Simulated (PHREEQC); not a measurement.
PHREEQC input (ion-association model, phreeqc.dat):

```
SOLUTION 1
  temp 25
  units mol/kgw
  pH 7 charge
  C(4) 0.0222
  K 0.015
  Na 0.3344
  Cl 0.32
END
```

Output (species under 1e-12 mol/kgw left out):

```
Initial solution 1.

-----------------------------Solution composition------------------------------

	Elements           Molality       Moles

	C(4)              2.220e-02   2.220e-02
	Cl                3.200e-01   3.200e-01
	K                 1.500e-02   1.500e-02
	Na                3.344e-01   3.344e-01

----------------------------Description of solution----------------------------

                                       pH  =   9.196      Charge balance
                                       pe  =   4.000
    Specific Conductance (µS/cm,  25°C)  = 31977
                        Density (g/cm³)  =   1.01170
                               Volume (L)  =   1.00916
                        Activity of water  =   0.988
                 Ionic strength (mol/kgw)  =   3.466e-01
                       Mass of water (kg)  =   1.000e+00
                 Total alkalinity (eq/kg)  =   2.940e-02
                       Total CO2 (mol/kg)  =   2.220e-02
                       Temperature (°C)  =  25.00
                  Electrical balance (eq)  =  -1.015e-15
 Percent error, 100*(Cat-|An|)/(Cat+|An|)  =  -0.00
                               Iterations  =   8
                                  Total H  = 1.110275e+02
                                  Total O  = 5.557283e+01

----------------------------Distribution of species----------------------------

                                               Log       Log       Log    mole V
   Species          Molality    Activity  Molality  Activity     Gamma  cm³/mol

   OH-             2.371e-05   1.570e-05    -4.625    -4.804    -0.179     -3.20
   H+              8.201e-10   6.373e-10    -9.086    -9.196    -0.110      0.00
   H2O             5.551e+01   9.883e-01     1.744    -0.005     0.000     18.07
C(4)          2.220e-02
   HCO3-           1.378e-02   9.826e-03    -1.861    -2.008    -0.147     26.01
   NaCO3-          4.392e-03   3.212e-03    -2.357    -2.493    -0.136      1.12
   CO3-2           2.797e-03   7.231e-04    -2.553    -3.141    -0.588     -3.01
   NaHCO3          1.217e-03   1.318e-03    -2.915    -2.880     0.035      1.80
   CO2             1.315e-05   1.425e-05    -4.881    -4.846     0.035     34.43
   (CO2)2          3.439e-12   3.725e-12   -11.464   -11.429     0.035     68.87
Cl            3.200e-01
   Cl-             3.200e-01   2.161e-01    -0.495    -0.665    -0.171     18.59
K             1.500e-02
   K+              1.500e-02   1.005e-02    -1.824    -1.998    -0.174      9.46
Na            3.344e-01
   Na+             3.288e-01   2.385e-01    -0.483    -0.622    -0.139     -0.77
   NaCO3-          4.392e-03   3.212e-03    -2.357    -2.493    -0.136      1.12
   NaHCO3          1.217e-03   1.318e-03    -2.915    -2.880     0.035      1.80

------------------------------Saturation indices-------------------------------

  Phase               SI** log IAP   log K(298 K,   1 atm)

  CO2(g)           -3.38     -4.85   -1.47  CO2
  H2(g)           -26.44    -29.54   -3.10  H2
  H2O(g)           -1.51     -0.01    1.50  H2O
  Halite           -2.86     -1.29    1.57  NaCl
  O2(g)           -30.42    -33.31   -2.89  O2
  Sylvite          -3.56     -2.66    0.90  KCl

**For a gas, SI = log10(fugacity). Fugacity = pressure * phi / 1 atm.
  For ideal gases, phi = 1.
```

This is a speciation only: nothing precipitates in the calculation. Species that the database lacks are ignored. Rows of some solids may be left out of the saturation table. The pe isn't typed and stays at its default of 4, so the indices of metals, sulfur and redox gases mean little.
